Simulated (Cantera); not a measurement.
Feed: 1 mol CO, 0.031 mol NH₃, equilibrated at 0.825 Torr.

Equilibrium computed with Cantera from the NASA thermochemical tables; the gas is ideal and each condensed phase is pure. Candidate condensed phases: C, C₆H₆, C₇H₈, C₈H₁₈, H₂O; 169 gas species. Ions and electrons are included (thermal ionisation). Rates play no part. All values below are at 3000 K.

Base state: CO 0.902, H 0.0833, N₂ 0.0140, H₂ 0.000306, N 4.96e-5, O 4.76e-5, C 3.90e-5 (mole fractions); condensed: gas only.

### Question
What changes in the equilibrium state with this change: NH₃ from 0.031 to 0.023 mol?

### Answer
```tsv
species	before	after
CO	0.902	0.926
H	0.0833	0.0635
N₂	0.0140	0.0106
H₂	0.000306	0.000178
N	4.96e-5	4.33e-5
```
